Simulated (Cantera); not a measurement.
Cantera run:

```python
import numpy as np
import cantera as ct

gas_names = """
    C CCL CCL2 CCL3 CCL4 CH CHCL CHCL3 CH2 CH2CL2 CH3 CH3CL CH4 C2 C2CL2 C2CL4 C2CL6 C2H C2HCL
    C2H2,acetylene C2H2,vinylidene C2H3,vinyl C2H4 C2H5 C2H6 C3 C3H3,propargyl C3H4,allene C3H4,propyne
    C3H4,cyclo- C3H5,allyl C3H6,propylene C3H6,cyclo- C3H7,n-propyl C3H7,i-propyl C3H8 C4 C4H2
    C4H4,1,3-cyclo- C4H6,butadiene C4H6,2-butyne C4H6,cyclo- C4H8,1-butene C4H8,cis2-buten
    C4H8,tr2-butene C4H8,isobutene C4H8,cyclo- C4H9,n-butyl C4H9,i-butyl C4H9,s-butyl C4H9,t-butyl
    C4H10,isobutane C4H10,n-butane C5 C5H6,1,3cyclo- C5H8,cyclo- C5H10,1-pentene C5H10,cyclo-
    C5H11,pentyl C5H11,t-pentyl C5H12,n-pentane C5H12,i-pentane CH3C(CH3)2CH3 C6H2 C6H5,phenyl C6H6
    C6H10,cyclo- C6H12,1-hexene C6H12,cyclo- C6H13,n-hexyl C7H7,benzyl C7H8 C7H14,1-heptene
    C7H15,n-heptyl C7H16,n-heptane C8H8,styrene C8H10,ethylbenz C8H16,1-octene C8H17,n-octyl
    C8H18,isooctane C8H18,n-octane C9H19,n-nonyl C10H8,naphthale C10H21,n-decyl C12H9,o-bipheny
    C12H10,bipheny CL CL2 H HCL H2
""".split()
cond_names = """
    C(gr) C6H6(L) C7H8(L) C8H18(L),n-octa
""".split()


def load(file, names, dense=False):
    # The tables refer to 1 bar. Condensed volumes are neglected.
    table = {s.name: s for s in ct.Species.list_from_file(file)}
    out = []
    for n in names:
        d = dict(table[n].input_data)
        d["thermo"] = dict(d["thermo"], **{"reference-pressure": 1e5})
        if dense:
            d["equation-of-state"] = {"model": "constant-volume", "density": "1e6 g/cm^3"}
        out.append(ct.Species.from_dict(d))
    return out


gas = ct.Solution(thermo="ideal-gas", species=load("nasa_gas.yaml", gas_names))
cond = {s.name: ct.Solution(thermo="fixed-stoichiometry", species=[s], name=s.name)
        for s in load("nasa_condensed.yaml", cond_names, dense=True)}
atoms = {
    'CH3Cl': {'C': 1, 'H': 3, 'CL': 1},
    'H2': {'H': 2},
}
top_T = {'C(gr)': 4500}  # K; cautious upper limits of use, not melting points


def equilibrate(T, P, feed):
    n = {}
    for name, mol in feed.items():
        for a, k in atoms[name].items():
            n[a] = n.get(a, 0.0) + k * mol
    gas.TPX = T, P, n
    mass = sum(n.values()) * gas.mean_molecular_weight
    gas.equilibrate("TP")
    valid = [c for c in cond.values() if c.min_temp <= T <= top_T.get(c.name, c.max_temp)]
    mix = ct.Mixture([(gas, mass / gas.mean_molecular_weight)] + [(c, 0.0) for c in valid])
    mix.T, mix.P = T, P
    mix.equilibrate("TP", solver="vcs", rtol=1e-11, max_steps=5000)
    return mix


results = []
feed = {'CH3Cl': 1, 'H2': 0.18}  # mol
T = 2100  # K
P = 17000  # Pa
mix = equilibrate(T, P, feed)
results.append((T, P, feed, dict(zip(mix.species_names, mix.species_moles))))
x = sorted(zip(gas.X, gas.species_names), reverse=True)
print(f"T = {T:g} K  P = {P:g} Pa  gas = {mix.phase_moles(0):.4g} mol")
print("   x: " + "  ".join(f"{s} {v:.3e}" for v, s in x if v > 0.0001))
print("   condensed (mol): " + ("  ".join(f"{mix.phase(i).name} {mix.phase_moles(i):.4g}"
      for i in range(1, mix.n_phases) if mix.phase_moles(i) > 1e-12) or "none"))
```

It prints:

```
T = 2100 K  P = 17000 Pa  gas = 2.19 mol
   x: H2 5.370e-01  HCL 4.532e-01  H 5.538e-03  CL 3.439e-03  C2H2,acetylene 7.757e-04
   condensed (mol): C(gr) 0.9965
```

Equilibrium computed with Cantera from the NASA thermochemical tables; the gas is ideal and each condensed phase is pure.
